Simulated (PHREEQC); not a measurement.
Part of a PHREEQC output (ion-association model, wateq4f.dat) (species under 1e-09 mol/kgw left out):

```
Initial solution 1.

-----------------------------Solution composition------------------------------

	Elements           Molality       Moles

	As(3)             7.300e-02   7.300e-02
	Cl                3.800e-03   3.800e-03
	Na                7.680e-02   7.680e-02

----------------------------Description of solution----------------------------

                                       pH  =  10.657      Charge balance
                                       pe  =   4.000
                        Activity of water  =   0.997
                 Ionic strength (mol/kgw)  =   7.682e-02
                       Mass of water (kg)  =   1.000e+00
                 Total alkalinity (eq/kg)  =   7.300e-02
                       Temperature (°C)  =  35.00
                  Electrical balance (eq)  =   6.930e-13
 Percent error, 100*(Cat-|An|)/(Cat+|An|)  =   0.00
                               Iterations  =   8
                                  Total H  = 1.111608e+02
                                  Total O  = 5.572641e+01

----------------------------Distribution of species----------------------------

                                               Log       Log       Log    mole V
   Species          Molality    Activity  Molality  Activity     Gamma  cm³/mol

   OH-             1.194e-03   9.292e-04    -2.923    -3.032    -0.109     (0)
   H2O             5.551e+01   9.974e-01     1.744    -0.001     0.000     18.12
As(3)         7.300e-02
   H2AsO3-         7.177e-02   5.691e-02    -1.144    -1.245    -0.101     (0)
   H3AsO3          1.214e-03   1.236e-03    -2.916    -2.908     0.008     (0)
   HAsO3-2         1.977e-05   7.819e-06    -4.704    -5.107    -0.403     (0)
Cl            3.800e-03
   Cl-             3.800e-03   2.964e-03    -2.420    -2.528    -0.108     (0)
Na            7.680e-02
   Na+             7.680e-02   6.106e-02    -1.115    -1.214    -0.100     (0)

------------------------------Saturation indices-------------------------------

  Phase               SI** log IAP   log K(308 K,   1 atm)

  Arsenolite       -4.60     -5.81   -1.21  As2O3
  As_native       -35.00    -46.87  -11.88  As
  Claudetite       -4.63     -5.81   -1.18  As2O3
  H2(g)           -29.31    -32.51   -3.19  H2
  H2O(g)           -1.26     -0.00    1.26  H2O
  Halite           -5.35     -3.74    1.60  NaCl
  O2(g)           -21.29    -24.25   -2.96  O2

**For a gas, SI = log10(fugacity). Fugacity = pressure * phi / 1 atm.
  For ideal gases, phi = 1.
```

Task: What share of the As does its main species hold, and what mean charge does dissolved As carry?

Result: H2AsO3- holds 98 % of the As; over all its species the charge per As is -0.98.

No solid was allowed to form. Species that the database lacks are ignored. Rows of some solids may be left out of the saturation table. The pe isn't typed and stays at its default of 4, so the indices of metals, sulfur and redox gases mean little. Solids whose constants lack an enthalpy keep their 25 °C log K in the table.
